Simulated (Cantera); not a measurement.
A freely propagating, adiabatic, planar premixed flame of C2H4 : O2 : N2 = 1 : 3.06 : 11.5 (molar parts), equivalence ratio 0.98, unburnt at 673 K and 7500 Torr; mixture-averaged transport, grid criteria slope 0.08 and curve 0.16, no radiation.

Detailed kinetics in Cantera: GRI-Mech 3.0 (53 species, 325 reactions). GRI-Mech 3.0 was tuned for natural gas; its chemistry of ethylene as a main component is partial and can be far from experiment. Burning velocities carry a grid error of a few per cent, more on coarse grids.

x: mole fraction of selected species; z is measured from the peak of heat release.

| z (mm) | T (K) | u (m/s) | x C2H4 | x O2 | x NO | x CH2O | x C2H | x CO |
|---|---|---|---|---|---|---|---|---|
| -0.0880 | 673 | 2.04 | 0.0642 | 0.197 | <1e-8 | 4.86e-8 | <1e-8 | 1.25e-6 |
| -0.0587 | 674 | 2.04 | 0.0642 | 0.196 | <1e-8 | 1.25e-6 | <1e-8 | 2.35e-5 |
| -0.0440 | 676 | 2.05 | 0.0641 | 0.196 | <1e-8 | 7.64e-6 | <1e-8 | 0.000123 |
| -0.0293 | 694 | 2.11 | 0.0635 | 0.194 | 2.12e-8 | 7.41e-5 | <1e-8 | 0.000967 |
| -0.0147 | … | 2.81 | … | … | … | … | <1e-8 | … |
| -0.00734 | … | 4.11 | … | … | … | … | … | … |
| 0 | 1762 | 5.61 | 0.0105 | 0.0904 | 7.52e-6 | 0.00103 | 2.94e-6 | 0.0672 |
| 0.00734 | 2032 | 6.50 | 0.00108 | 0.0588 | 1.69e-5 | 0.000249 | 6.14e-6 | 0.0787 |
| 0.0147 | 2149 | 6.86 | 4.52e-5 | 0.0432 | 2.80e-5 | 3.89e-5 | 1.17e-6 | 0.0721 |
| 0.0293 | 2262 | 7.15 | 4.52e-8 | 0.0316 | 4.58e-5 | 3.75e-7 | <1e-8 | 0.0551 |
| 0.0587 | 2386 | 7.47 | <1e-8 | 0.0244 | 7.33e-5 | <1e-8 | <1e-8 | 0.0411 |
| 0.117 | 2495 | 7.76 | <1e-8 | 0.0195 | 0.000120 | <1e-8 | <1e-8 | 0.0323 |
| 0.235 | 2571 | 7.95 | <1e-8 | 0.0160 | 0.000198 | <1e-8 | <1e-8 | 0.0259 |

What belongs in the gaps?


- -0.0147, T (K): 910
- -0.0147, x C2H4: 0.0553
- -0.0147, x O2: 0.174
- -0.0147, x NO: 5.13e-7
- -0.0147, x CH2O: 0.00109
- -0.0147, x CO: 0.0123
- -0.00734, T (K): 1313
- -0.00734, x C2H4: 0.0352
- -0.00734, x O2: 0.137
- -0.00734, x NO: 2.53e-6
- -0.00734, x CH2O: 0.00209
- -0.00734, x C2H: 5.59e-8
- -0.00734, x CO: 0.0368
